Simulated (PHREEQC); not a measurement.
PHREEQC input (ion-association model, phreeqc.dat):

```
SOLUTION 1
  temp 25
  units mol/kgw
  pH 7 charge
  S(6) 0.25
  Si 0.00011
  C(4) 0.021
END
```

Output:

```
Initial solution 1.

-----------------------------Solution composition------------------------------

	Elements           Molality       Moles

	C(4)              2.100e-02   2.100e-02
	S(6)              2.500e-01   2.500e-01
	Si                1.100e-04   1.100e-04

----------------------------Description of solution----------------------------

                                       pH  =   0.659      Charge balance
                                       pe  =   4.000
    Specific Conductance (µS/cm,  25°C)  = 85011
                        Density (g/cm³)  =   1.01215
                               Volume (L)  =   1.01314
                        Activity of water  =   0.991
                 Ionic strength (mol/kgw)  =   3.110e-01
                       Mass of water (kg)  =   1.000e+00
                 Total alkalinity (eq/kg)  =  -5.000e-01
                       Total CO2 (mol/kg)  =   2.100e-02
                       Temperature (°C)  =  25.00
                  Electrical balance (eq)  =  -4.693e-10
 Percent error, 100*(Cat-|An|)/(Cat+|An|)  =  -0.00
                               Iterations  =  12
                                  Total H  = 1.115129e+02
                                  Total O  = 5.654866e+01

----------------------------Distribution of species----------------------------

                                               Log       Log       Log    mole V
   Species          Molality    Activity  Molality  Activity     Gamma  cm³/mol

   H+              2.805e-01   2.191e-01    -0.552    -0.659    -0.107      0.00
   OH-             6.822e-14   4.577e-14   -13.166   -13.339    -0.173     -3.27
   H2O             5.551e+01   9.906e-01     1.744    -0.004     0.000     18.07
C(4)          2.100e-02
   CO2             2.098e-02   2.254e-02    -1.678    -1.647     0.031     34.43
   (CO2)2          8.681e-06   9.326e-06    -5.061    -5.030     0.031     68.87
   HCO3-           6.301e-08   4.534e-08    -7.201    -7.344    -0.143     25.89
   CO3-2           3.622e-17   9.706e-18   -16.441   -17.013    -0.572     -3.14
H(0)          6.325e-13
   H2              3.162e-13   3.397e-13   -12.500   -12.469     0.031     28.61
O(0)          0.000e+00
   O2              0.000e+00   0.000e+00   -67.481   -67.450     0.031     30.40
S(6)          2.500e-01
   HSO4-           2.195e-01   1.608e-01    -0.659    -0.794    -0.135     40.75
   SO4-2           3.050e-02   7.552e-03    -1.516    -2.122    -0.606     16.50
Si            1.100e-04
   H4SiO4          1.100e-04   1.182e-04    -3.959    -3.928     0.031     52.08
   H3SiO4-         1.161e-13   7.954e-14   -12.935   -13.099    -0.164     28.47
   H2SiO4-2        9.218e-26   2.470e-26   -25.035   -25.607    -0.572     (0)

------------------------------Saturation indices-------------------------------

  Phase               SI** log IAP   log K(298 K,   1 atm)

  Chalcedony       -0.37     -3.92   -3.55  SiO2
  CO2(g)           -0.18     -1.65   -1.47  CO2
  H2(g)            -9.37    -12.47   -3.10  H2
  H2O(g)           -1.51     -0.00    1.50  H2O
  O2(g)           -64.56    -67.45   -2.89  O2
  Quartz            0.06     -3.92   -3.98  SiO2
  SiO2(a)          -1.21     -3.92   -2.71  SiO2

**For a gas, SI = log10(fugacity). Fugacity = pressure * phi / 1 atm.
  For ideal gases, phi = 1.
```

This is a speciation only: nothing precipitates in the calculation. Examples of supersaturated solids here: Quartz (slow to form). Others may be too. Complexes and solids missing from the database can't appear. Rows of some solids may be left out of the saturation table. The pe isn't typed and stays at its default of 4, so the indices of metals, sulfur and redox gases mean little.
